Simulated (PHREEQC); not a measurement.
Part of a PHREEQC output (ion-association model, phreeqc.dat) (species under 1e-09 mol/kgw left out):

```
Initial solution 1.

-----------------------------Solution composition------------------------------

	Elements           Molality       Moles

	C(4)              1.610e-02   1.610e-02  Equilibrium with CO2(g)
	F                 3.001e-01   3.001e-01
	K                 6.800e-05   6.800e-05
	P                 3.800e-04   3.800e-04

----------------------------Description of solution----------------------------

                                       pH  =   1.840      Charge balance
                                       pe  =   4.000
    Specific Conductance (µS/cm,  61°C)  = 10749
                        Density (g/cm³)  =   0.98493
                               Volume (L)  =   1.02216
                        Activity of water  =   0.994
                 Ionic strength (mol/kgw)  =   1.631e-02
                       Mass of water (kg)  =   1.000e+00
                 Total alkalinity (eq/kg)  =  -3.004e-01
                       Total CO2 (mol/kg)  =   1.610e-02
                       Temperature (°C)  =  61.00
                  Electrical balance (eq)  =  -1.963e-17
 Percent error, 100*(Cat-|An|)/(Cat+|An|)  =  -0.00
                               Iterations  =  13
                                  Total H  = 1.113136e+02
                                  Total O  = 5.553993e+01

----------------------------Distribution of species----------------------------

                                               Log       Log       Log    mole V
   Species          Molality    Activity  Molality  Activity     Gamma  cm³/mol

   H+              1.624e-02   1.446e-02    -1.789    -1.840    -0.050      0.00
   H2O             5.551e+01   9.945e-01     1.744    -0.002     0.000     18.33
C(4)          1.610e-02
   CO2             1.607e-02   1.613e-02    -1.794    -1.792     0.002     36.25
   (CO2)2          1.253e-05   1.258e-05    -4.902    -4.900     0.002     72.49
   HCO3-           6.462e-07   5.670e-07    -6.190    -6.246    -0.057     25.93
F             3.001e-01
   HF              2.750e-01   2.760e-01    -0.561    -0.559     0.002     13.58
   HF2-            8.870e-03   7.739e-03    -2.052    -2.111    -0.059     22.72
   F-              7.335e-03   6.377e-03    -2.135    -2.195    -0.061     -1.70
K             6.800e-05
   K+              6.800e-05   5.915e-05    -4.167    -4.228    -0.061      9.85
P             3.800e-04
   H3PO4           2.781e-04   2.791e-04    -3.556    -3.554     0.002     48.69
   H2PO4-          1.019e-04   8.941e-05    -3.992    -4.049    -0.057     32.29

------------------------------Saturation indices-------------------------------

  Phase               SI** log IAP   log K(334 K,   1 atm)

  CO2(g)           -0.00     -1.79   -1.79  CO2	 Pressure   1.0 atm, phi 0.996
  H2(g)           -11.83    -14.97   -3.14  H2
  H2O(g)           -0.69     -0.00    0.69  H2O
  O2(g)           -49.01    -52.08   -3.07  O2

**For a gas, SI = log10(fugacity). Fugacity = pressure * phi / 1 atm.
  For ideal gases, phi = 1.
```

Task: What share of the F does its main species hold, and what mean charge does dissolved F carry?

Result: HF holds 92 % of the F; over all its species the charge per F is -0.05.

Precipitation was switched off in this run. Constants without temperature data keep their 25 °C values here. Rows of some solids may be left out of the saturation table. The pe isn't typed and stays at its default of 4, so the indices of metals, sulfur and redox gases mean little. The printed conductance leaves out ions that have no diffusion coefficient in the database. Solids whose constants lack an enthalpy keep their 25 °C log K in the table.
